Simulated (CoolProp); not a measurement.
The fluid at 397.33 K and 0.878 MPa flows at 8 m/s in a round tube of 4.6 mm bore and 0.25 µm roughness, fully developed (64/Re and Nu = 3.66 if laminar; Colebrook and Gnielinski if turbulent). The same conditions are run with several fluids, on thermodynamics alone (safety and materials aside).

Computed with CoolProp (reference Helmholtz-energy equation of state of each fluid (R11: Jacobsen 1992; R1234ze(E): Thol 2016; CHF3 (R23): Penoncello 2003; n-butane: Bücker 2006; R13: Platzer 1990)). The equations of Platzer and Polt are older, rougher fits.

```tsv
fluid	Reynolds number	Darcy friction factor	pressure drop (Pa/m)	heat-transfer coefficient (W/(m² K))	mass flow (kg/h)
R11	115000	0.0178	5200	595	20.1
R1234ze(E)	73300	0.0195	4450	744	15.7
CHF3 (R23)	36100	0.0227	3000	398	9.12
n-butane	63400	0.0200	2410	853	8.28
R13	56100	0.0206	4090	501	13.7
```

Transport values come from each fluid's own correlations; those of R11, R1234ze(E), R13 are estimates that may be off by 10 % or more.
